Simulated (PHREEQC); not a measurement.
Part of a PHREEQC output (ion-association model, wateq4f.dat) (species under 1e-09 mol/kgw left out):

```
Initial solution 1.

-----------------------------Solution composition------------------------------

	Elements           Molality       Moles

	C(4)              3.500e-03   3.500e-03
	Mg                8.200e-02   8.200e-02
	S(6)              8.200e-02   8.200e-02

----------------------------Description of solution----------------------------

                                       pH  =   4.563      Charge balance
                                       pe  =   4.000
                        Activity of water  =   0.998
                 Ionic strength (mol/kgw)  =   1.273e-01
                       Mass of water (kg)  =   1.000e+00
                 Total alkalinity (eq/kg)  =  -5.376e-15
                       Total CO2 (mol/kg)  =   3.500e-03
                       Temperature (°C)  =  50.00
                  Electrical balance (eq)  =   2.219e-12
 Percent error, 100*(Cat-|An|)/(Cat+|An|)  =   0.00
                               Iterations  =   8
                                  Total H  = 1.110126e+02
                                  Total O  = 5.584132e+01

----------------------------Distribution of species----------------------------

                                               Log       Log       Log    mole V
   Species          Molality    Activity  Molality  Activity     Gamma  cm³/mol

   H+              3.384e-05   2.736e-05    -4.471    -4.563    -0.092      0.00
   OH-             2.640e-09   1.936e-09    -8.578    -8.713    -0.135     (0)
   H2O             5.551e+01   9.980e-01     1.744    -0.001     0.000     18.23
C(4)          3.500e-03
   CO2             3.399e-03   3.500e-03    -2.469    -2.456     0.013     (0)
   HCO3-           8.640e-05   6.611e-05    -4.063    -4.180    -0.116     (0)
   MgHCO3+         1.438e-05   1.068e-05    -4.842    -4.972    -0.129     (0)
   MgCO3           2.565e-09   2.642e-09    -8.591    -8.578     0.013     (0)
Mg            8.200e-02
   MgSO4           5.015e-02   5.164e-02    -1.300    -1.287     0.013     (0)
   Mg+2            3.183e-02   1.166e-02    -1.497    -1.933    -0.436     (0)
   MgHCO3+         1.438e-05   1.068e-05    -4.842    -4.972    -0.129     (0)
   MgOH+           1.588e-08   1.240e-08    -7.799    -7.907    -0.108     (0)
   MgCO3           2.565e-09   2.642e-09    -8.591    -8.578     0.013     (0)
S(6)          8.200e-02
   MgSO4           5.015e-02   5.164e-02    -1.300    -1.287     0.013     (0)
   SO4-2           3.178e-02   1.043e-02    -1.498    -1.982    -0.484     (0)
   HSO4-           6.697e-05   5.030e-05    -4.174    -4.298    -0.124     (0)

------------------------------Saturation indices-------------------------------

  Phase               SI** log IAP   log K(323 K,   1 atm)

  Brucite          -8.11      7.19   15.30  Mg(OH)2
  CO2(g)           -0.75     -2.46   -1.71  CO2
  Epsomite         -1.94     -3.92   -1.98  MgSO4:7H2O
  H2(g)           -17.13    -20.38   -3.25  H2
  H2O(g)           -0.91     -0.00    0.91  H2O
  Magnesite        -3.35    -11.72   -8.38  MgCO3
  O2(g)           -41.16    -44.19   -3.03  O2

**For a gas, SI = log10(fugacity). Fugacity = pressure * phi / 1 atm.
  For ideal gases, phi = 1.
```

Q: What share of the S does its main species hold, and what mean charge does dissolved S carry?

A: MgSO4 holds 61 % of the S; over all its species the charge per S is -0.78.

This is a speciation only: nothing precipitates in the calculation. Constants without temperature data keep their 25 °C values here. Rows of some solids may be left out of the saturation table. The pe isn't typed and stays at its default of 4, so the indices of metals, sulfur and redox gases mean little. Solids whose constants lack an enthalpy keep their 25 °C log K in the table.
